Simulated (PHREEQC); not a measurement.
2.4 mol of Pyrite (FeS2) reacts with 1 kg of water at 25 °C by the database's rate law, with log area 0.4 (m² per mol), exponents 0.67, 0.5 (O2) and -0.11 (H+). Oxygen is held at 0.21 atm. The system is closed to CO2. Precipitation was switched off in this run.

Equilibrium calculation in PHREEQC: ion-association model, phreeqc.dat.

```
time (s)    pH  dissolved Fe (mol/kgw)  dissolved S (mol/kgw)
--------  ----  ----------------------  ---------------------
12500     4.16                 2.51e-5                5.02e-5
25000     3.91                 4.71e-5                9.42e-5
50000        …                 8.84e-5               0.000177
62500        …                0.000108               0.000217
75000     3.53                0.000128               0.000256
100000       …                0.000166               0.000332
112500    3.41                0.000185               0.000370
137500       …                0.000222               0.000445
150000       …                0.000241               0.000482
162500    3.30                0.000259               0.000518
187500       …                0.000295               0.000591
200000    3.24                0.000314               0.000627
```

Problem. What belongs in the gaps?

Solution. 
- 50000, pH: 3.67
- 62500, pH: 3.59
- 100000, pH: 3.44
- 137500, pH: 3.35
- 150000, pH: 3.32
- 187500, pH: 3.26

Along this series the solution becomes supersaturated in solids that the run did not let form, among them Fe(OH)3(a). Species that the database lacks are ignored.
